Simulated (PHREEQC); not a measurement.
Synthetic water in mg/L, 25 °C, pH 7.12, pe -0.9:

| constituent | mg/L |
|---|---|
| Na | 1720 |
| K | 352 |
| Ca | 93.4 |
| Mg | 211 |
| Cl | 3300 |
| S(6) as SO4 | 595 |
| Alkalinity as HCO3 | 25.8 |
| Si as SiO2 | 13.9 |
| Ba | 2.47 |

Cl is adjusted to close the charge balance.
Valence states are taken as typed.

Equilibrium calculation in PHREEQC: ion-association model, phreeqc.dat.

The ionic strength comes out as 0.117 mol/kgw. What activity coefficients do Ca+2, K+, Na+, Ba+2, HCO3- get?

Ca+2 0.37, K+ 0.75, Na+ 0.78, Ba+2 0.34, HCO3- 0.78.

This is a speciation only: nothing precipitates in the calculation. Saturation is exceeded, for instance for Barite, Quartz (slow to form); the values hold only as long as no solid forms. Complexes and solids missing from the database can't appear.
